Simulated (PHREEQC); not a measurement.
PHREEQC input (ion-association model, wateq4f.dat):

```
SOLUTION 1
  temp 25
  units mmol/kgw
  pH 7 charge
  F 211
  Si 32
END
```

Output (species under 1e-08 mol/kgw left out):

```
Initial solution 1.

-----------------------------Solution composition------------------------------

	Elements           Molality       Moles

	F                 2.110e-01   2.110e-01
	Si                3.200e-02   3.200e-02

----------------------------Description of solution----------------------------

                                       pH  =   1.274      Charge balance
                                       pe  =   4.000
                        Activity of water  =   0.998
                 Ionic strength (mol/kgw)  =   9.628e-02
                       Mass of water (kg)  =   1.000e+00
                 Total alkalinity (eq/kg)  =  -2.110e-01
                       Temperature (°C)  =  25.00
                  Electrical balance (eq)  =   4.992e-11
 Percent error, 100*(Cat-|An|)/(Cat+|An|)  =   0.00
                               Iterations  =   8
                                  Total H  = 1.110955e+02
                                  Total O  = 5.550625e+01

----------------------------Distribution of species----------------------------

                                               Log       Log       Log    mole V
   Species          Molality    Activity  Molality  Activity     Gamma  cm³/mol

   H+              6.429e-02   5.316e-02    -1.192    -1.274    -0.083      0.00
   H2O             5.551e+01   9.981e-01     1.744    -0.001     0.000     18.07
F             2.110e-01
   SiF6-2          3.199e-02   1.218e-02    -1.495    -1.914    -0.419     (0)
   HF              1.716e-02   1.754e-02    -1.766    -1.756     0.010     (0)
   H2F2            7.843e-04   8.019e-04    -3.106    -3.096     0.010     (0)
   F-              2.878e-04   2.200e-04    -3.541    -3.658    -0.117     (0)
   HF2-            1.937e-05   1.481e-05    -4.713    -4.830    -0.117     (0)
Si            3.200e-02
   SiF6-2          3.199e-02   1.218e-02    -1.495    -1.914    -0.419     (0)
   H4SiO4          8.622e-06   8.816e-06    -5.064    -5.055     0.010     (0)

------------------------------Saturation indices-------------------------------

  Phase               SI** log IAP   log K(298 K,   1 atm)

  Chalcedony       -1.50     -5.05   -3.55  SiO2
  Cristobalite     -1.47     -5.05   -3.59  SiO2
  H2(g)           -10.55    -13.70   -3.15  H2
  H2O(g)           -1.51     -0.00    1.51  H2O
  O2(g)           -62.09    -64.98   -2.89  O2
  Quartz           -1.07     -5.05   -3.98  SiO2
  Silicagel        -2.04     -5.05   -3.02  SiO2
  SiO2(a)          -2.34     -5.05   -2.71  SiO2

**For a gas, SI = log10(fugacity). Fugacity = pressure * phi / 1 atm.
  For ideal gases, phi = 1.
```

Precipitation was switched off in this run. SiF6-2 is the database's only silicon fluoride. Rows of some solids may be left out of the saturation table. The pe isn't typed and stays at its default of 4, so the indices of metals, sulfur and redox gases mean little.
